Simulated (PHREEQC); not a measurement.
Part of a PHREEQC output (ion-association model, phreeqc.dat) (species under 1e-09 mol/kgw left out):

```
Initial solution 1.

-----------------------------Solution composition------------------------------

	Elements           Molality       Moles

	Ca                2.800e-03   2.800e-03
	Cl                1.750e-03   1.750e-03
	K                 7.050e-03   7.050e-03
	Mg                1.170e-03   1.170e-03
	Na                3.016e-03   3.016e-03  Charge balance
	S(6)              8.630e-03   8.630e-03
	Sr                4.870e-05   4.870e-05

----------------------------Description of solution----------------------------

                                       pH  =   3.240
                                       pe  =  11.200
    Specific Conductance (µS/cm,  25°C)  = 2101
                        Density (g/cm³)  =   0.99825
                               Volume (L)  =   1.00313
                        Activity of water  =   1.000
                 Ionic strength (mol/kgw)  =   2.600e-02
                       Mass of water (kg)  =   1.000e+00
                 Total alkalinity (eq/kg)  =  -9.069e-04
                       Temperature (°C)  =  25.00
                  Electrical balance (eq)  =   9.435e-12
 Percent error, 100*(Cat-|An|)/(Cat+|An|)  =   0.00
                               Iterations  =   8
                                  Total H  = 1.110133e+02
                                  Total O  = 5.554074e+01

----------------------------Distribution of species----------------------------

                                               Log       Log       Log    mole V
   Species          Molality    Activity  Molality  Activity     Gamma  cm³/mol

   H+              6.542e-04   5.754e-04    -3.184    -3.240    -0.056      0.00
   H2O             5.551e+01   9.996e-01     1.744    -0.000     0.000     18.07
Ca            2.800e-03
   Ca+2            2.034e-03   1.129e-03    -2.692    -2.947    -0.256    -17.76
   CaSO4           7.624e-04   7.670e-04    -3.118    -3.115     0.003      7.50
   CaHSO4+         3.384e-06   2.901e-06    -5.471    -5.537    -0.067     (0)
Cl            1.750e-03
   Cl-             1.750e-03   1.495e-03    -2.757    -2.825    -0.069     18.20
K             7.050e-03
   K+              6.868e-03   5.859e-03    -2.163    -2.232    -0.069      9.12
   KSO4-           1.823e-04   1.573e-04    -3.739    -3.803    -0.064     34.23
Mg            1.170e-03
   Mg+2            7.794e-04   4.387e-04    -3.108    -3.358    -0.250    -21.45
   MgSO4           3.906e-04   3.930e-04    -3.408    -3.406     0.003      5.84
Na            3.016e-03
   Na+             2.959e-03   2.545e-03    -2.529    -2.594    -0.065     -1.29
   NaSO4-          5.647e-05   4.874e-05    -4.248    -4.312    -0.064     14.88
S(6)          8.630e-03
   SO4-2           6.971e-03   3.821e-03    -2.157    -2.418    -0.261     15.00
   CaSO4           7.624e-04   7.670e-04    -3.118    -3.115     0.003      7.50
   MgSO4           3.906e-04   3.930e-04    -3.408    -3.406     0.003      5.84
   HSO4-           2.494e-04   2.138e-04    -3.603    -3.670    -0.067     40.40
   KSO4-           1.823e-04   1.573e-04    -3.739    -3.803    -0.064     34.23
   NaSO4-          5.647e-05   4.874e-05    -4.248    -4.312    -0.064     14.88
   SrSO4           1.422e-05   1.431e-05    -4.847    -4.844     0.003     24.24
   CaHSO4+         3.384e-06   2.901e-06    -5.471    -5.537    -0.067     (0)
Sr            4.870e-05
   Sr+2            3.448e-05   1.920e-05    -4.462    -4.717    -0.254    -17.43
   SrSO4           1.422e-05   1.431e-05    -4.847    -4.844     0.003     24.24

------------------------------Saturation indices-------------------------------

  Phase               SI** log IAP   log K(298 K,   1 atm)

  Celestite        -0.48     -7.13   -6.66  SrSO4
  Gypsum           -0.78     -5.37   -4.58  CaSO4:2H2O
  H2(g)           -28.93    -32.03   -3.10  H2
  H2O(g)           -1.50     -0.00    1.50  H2O
  Halite           -6.99     -5.42    1.57  NaCl
  O2(g)           -25.43    -28.32   -2.89  O2
  Sylvite          -5.96     -5.06    0.90  KCl

**For a gas, SI = log10(fugacity). Fugacity = pressure * phi / 1 atm.
  For ideal gases, phi = 1.
```

### Question
What share of the S does its main species hold, and what mean charge does dissolved S carry?

### Answer
SO4-2 holds 81 % of the S; over all its species the charge per S is -1.67.

Precipitation was switched off in this run. Species that the database lacks are ignored. Rows of some solids may be left out of the saturation table.
